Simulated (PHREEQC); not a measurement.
2.4 mol of Pyrite (FeS2) reacts with 1 kg of water holding 0.28 mmol/kgw KCl and 0.72 mmol/kgw H2SO4 at 25 °C by the database's rate law, with log area 1.6 (m² per mol), exponents 0.67, 0.5 (O2) and -0.11 (H+). Oxygen alone is held at its pressure in air (log pO2 = -0.68). No CO2 enters from the air. The run lets Goethite, Sylvite, Jarosite-K precipitate or redissolve, and no other solid.

All values are PHREEQC results (ion-association model, phreeqc.dat), not measurements.

```csv
time (s),pH,dissolved Fe (mol/kgw),dissolved S (mol/kgw),Goethite (mol)
7000,2.75,8.61e-9,0.00101,0.000143
11100,2.69,1.35e-8,0.00117,0.000225
17600,2.61,(withheld),0.00142,0.000352
27900,2.51,5.27e-8,0.00182,0.000550
44200,2.40,1.32e-7,0.00243,0.000853
70000,2.28,(withheld),0.00336,0.00132
111000,2.14,(withheld),0.00479,(withheld)
176000,2.00,3.83e-6,0.00697,0.00312
279000,1.86,1.30e-5,0.0103,0.00478
442000,1.71,4.44e-5,0.0154,0.00728
700000,1.56,0.000152,0.0231,0.0110
1110000,1.42,0.000518,0.0348,(withheld)
1760000,1.28,0.00170,0.0527,(withheld)
2790000,1.15,0.00519,0.0798,0.0343
4420000,1.04,0.0140,0.121,0.0461
7000000,0.96,0.0327,0.184,0.0588
```

Task: What belongs in the gaps?

Result: 
- 17600, dissolved Fe (mol/kgw): 2.45e-8
- 70000, dissolved Fe (mol/kgw): 3.74e-7
- 111000, dissolved Fe (mol/kgw): 1.16e-6
- 111000, Goethite (mol): 0.00203
- 1110000, Goethite (mol): 0.0165
- 1760000, Goethite (mol): 0.0243
